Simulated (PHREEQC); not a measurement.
Part of a PHREEQC output (ion-association model, wateq4f.dat) (species under 1e-09 mol/kgw left out):

```
Initial solution 1.

-----------------------------Solution composition------------------------------

	Elements           Molality       Moles

	Cl                8.800e-04   8.800e-04
	Cs                9.400e-03   9.400e-03
	F                 3.594e-01   3.594e-01
	N(-3)             1.200e-01   1.200e-01
	Si                1.700e-04   1.700e-04

----------------------------Description of solution----------------------------

                                       pH  =   3.066      Charge balance
                                       pe  =   4.000
                        Activity of water  =   0.993
                 Ionic strength (mol/kgw)  =   1.306e-01
                       Mass of water (kg)  =   1.000e+00
                 Total alkalinity (eq/kg)  =  -2.309e-01
                       Temperature (°C)  =  65.00
                  Electrical balance (eq)  =   7.188e-17
 Percent error, 100*(Cat-|An|)/(Cat+|An|)  =   0.00
                               Iterations  =  11
                                  Total H  = 1.117226e+02
                                  Total O  = 5.550622e+01

----------------------------Distribution of species----------------------------

                                               Log       Log       Log    mole V
   Species          Molality    Activity  Molality  Activity     Gamma  cm³/mol

   H+              1.070e-03   8.593e-04    -2.970    -3.066    -0.095      0.00
   H2O             5.551e+01   9.928e-01     1.744    -0.003     0.000     18.37
Cl            8.800e-04
   Cl-             8.800e-04   6.403e-04    -3.056    -3.194    -0.138     (0)
Cs            9.400e-03
   Cs+             9.400e-03   7.051e-03    -2.027    -2.152    -0.125     (0)
F             3.594e-01
   HF              1.507e-01   1.553e-01    -0.822    -0.809     0.013     (0)
   F-              7.682e-02   5.565e-02    -1.115    -1.255    -0.140     (0)
   HF2-            5.243e-02   3.798e-02    -1.280    -1.420    -0.140     (0)
   H2F2            1.300e-02   1.340e-02    -1.886    -1.873     0.013     (0)
   SiF6-2          1.700e-04   5.416e-05    -3.770    -4.266    -0.497     (0)
N(-3)         1.200e-01
   NH4+            1.200e-01   9.001e-02    -0.921    -1.046    -0.125     (0)
   NH3             7.113e-07   7.113e-07    -6.148    -6.148     0.000     (0)
Si            1.700e-04
   SiF6-2          1.700e-04   5.416e-05    -3.770    -4.266    -0.497     (0)

------------------------------Saturation indices-------------------------------

  Phase               SI** log IAP   log K(338 K,   1 atm)

  Chalcedony      -10.11    -13.25   -3.14  SiO2
  Cristobalite    -10.14    -13.25   -3.11  SiO2
  H2(g)           -14.13    -17.43   -3.30  H2
  H2O(g)           -0.60     -0.00    0.60  H2O
  NH3(g)           -7.21     -6.15    1.06  NH3
  O2(g)           -43.06    -46.14   -3.08  O2
  Quartz           -9.79    -13.25   -3.46  SiO2
  Silicagel       -10.62    -13.25   -2.63  SiO2
  SiO2(a)         -10.83    -13.25   -2.42  SiO2

**For a gas, SI = log10(fugacity). Fugacity = pressure * phi / 1 atm.
  For ideal gases, phi = 1.
```

Task: What share of the F does its main species hold, and what mean charge does dissolved F carry?

Result: HF holds 42 % of the F; over all its species the charge per F is -0.36.

This is a speciation only: nothing precipitates in the calculation. wateq4f.dat counts part of the HF as a dimer, H2F2, which phreeqc.dat doesn't know; its constant is uncertain. Away from 25 °C the constants follow the database's enthalpies or fits; those with neither stay at their 25 °C values. SiF6-2 is the database's only silicon fluoride. Rows of some solids may be left out of the saturation table. The pe isn't typed and stays at its default of 4, so the indices of metals, sulfur and redox gases mean little. Solids whose constants lack an enthalpy keep their 25 °C log K in the table.
